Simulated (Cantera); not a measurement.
Feed: 1 mol SiC, 0.06 mol Si, 0.01 mol H2, a varied amount of C, equilibrated at 6400 Pa.

Cantera equilibrium calculation (NASA polynomials, part measured and part estimated; ideal gas, pure solids and liquids). Candidate condensed phases: C, C6H6, C7H8, C8H18, Si, SiC; 87 gas species. Mutual solubility and eutectic melting of coexisting phases are not modelled. The numbers say what is thermodynamically allowed, not how fast it happens.

Question: What condenses at these points (T in K, n(C) in mol): (2725, 0.11); (2200, 0.5); (2725, 0.047); (2050, 0.059); (2650, 0.059); (1900, 0.5)?

Answer: 
```csv
T (K),n(C) in mol,condensed phases,Si condensed (%)
2725,0.11,C + SiC,99.6
2200,0.5,C + SiC,100.0
2725,0.047,Si + SiC,98.8
2050,0.059,Si + SiC,100.0
2650,0.059,SiC,99.8
1900,0.5,C + SiC,100.0
```
